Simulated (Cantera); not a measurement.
An adiabatic, constant-volume homogeneous reactor starts with C₂H₄ : O₂ : N₂ = 1 : 3.66 : 13.8 (molar parts), equivalence ratio 0.82, at 1548 K and 500000 Pa. Integrator tolerance rtol = 1e-08.

Model: GRI-Mech 3.0 (53 species, 325 reactions), integrated in Cantera. GRI-Mech 3.0 was tuned for natural gas; its chemistry of ethylene as a main component is partial and can be far from experiment. Above 3000 K some thermodynamic fits are extrapolated.

| quantity | before | after |
|---|---|---|
| time of steepest temperature rise | 7.02 µs | 7.56 µs |
| temperature at 6.00 s | 3067 K | 2870 K |
| equilibrium temperature | 3067 K | 2870 K |
| x(C₂H₄) at 6.00 s | <1e-12 (gas-phase equilibrium <1e-12) | <1e-12 (gas-phase equilibrium <1e-12) |
| x(O₂) at 6.00 s | 0.0398 (gas-phase equilibrium 0.0398) | 0.0393 (gas-phase equilibrium 0.0393) |
| x(CH₃) at 6.00 s | <1e-12 (gas-phase equilibrium <1e-12) | <1e-12 (gas-phase equilibrium <1e-12) |
| x(NO₂) at 6.00 s | 1.65e-5 (gas-phase equilibrium 1.65e-5) | 1.03e-5 (gas-phase equilibrium 1.03e-5) |
| x(C₂H) at 6.00 s | <1e-12 (gas-phase equilibrium <1e-12) | <1e-12 (gas-phase equilibrium <1e-12) |

Question: Name the change that produced these shifts.
A) initial temperature 1548 to 1275 K
B) pressure from 500000 Pa to 1600000 Pa
C) initial temperature 1548 to 1025 K
D) constant pressure in place of constant volume

Answer: D, constant pressure in place of constant volume
